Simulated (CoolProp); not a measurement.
A single-stage vapour-compression cycle with the fluid: evaporating at 291.15 K (dew point), condensing at 353.15 K (bubble point), superheat 0 K, subcooling 0 K, compressor efficiency 0.9, no pressure losses. The same conditions are run with several fluids, on thermodynamics alone (safety and materials aside).

Model: reference Helmholtz-energy equation of state of each fluid (R1224YDZ: Akasaka 2023; R134a: Tillner-Roth 1994; CF3OCH3 (HFE-143m): Akasaka 2012; R142b: Lemmon 2006; dimethyl ether: Wu 2011; R123: Younglove 1994), in CoolProp.

**Question.** Rank R1224YDZ, R134a, CF3OCH3 (HFE-143m), R142b, dimethyl ether, R123 by cooling COP, highest first.

**Answer.** R123 (3.16), dimethyl ether (2.97), R142b (2.94), R1224YDZ (2.89), R134a (2.41), CF3OCH3 (HFE-143m) (2.39)

```tsv
fluid	pressure ratio	discharge temperature (K)	refrigerating effect (kJ/kg)	volumetric capacity (kJ/m³)
R1224YDZ	6.43	353.1	93.0	688
R134a	4.90	362.2	86.3	2250
CF3OCH3 (HFE-143m)	4.76	357.2	84.0	1870
R142b	5.10	357.2	120	1470
dimethyl ether	4.65	368.4	248	2530
R123	6.99	353.2	109	498
```

The compression ends wet for: R1224YDZ; R123.
